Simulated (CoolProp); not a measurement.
The fluid at 293.15 K and 0.927 MPa is compressed adiabatically to 4.59 MPa with isentropic efficiency 0.75. The same conditions are run with several fluids, on thermodynamics alone (safety and materials aside).

Model: reference Helmholtz-energy equation of state of each fluid (R404A: Lemmon 2003; methane: Setzmann 1991; CHF3 (R23): Penoncello 2003; C2F6 (R116): Lemmon 2006), in CoolProp. Blends and air are pseudo-pure fits.

```csv
fluid,work (kJ/kg),final temperature (K),final phase,final density (kg/m³)
R404A,40.8,376.1,supercritical,244
methane,385,454.3,gas,19.6
CHF3 (R23),76.2,405.0,gas,108
C2F6 (R116),32.7,356.0,supercritical,294
```
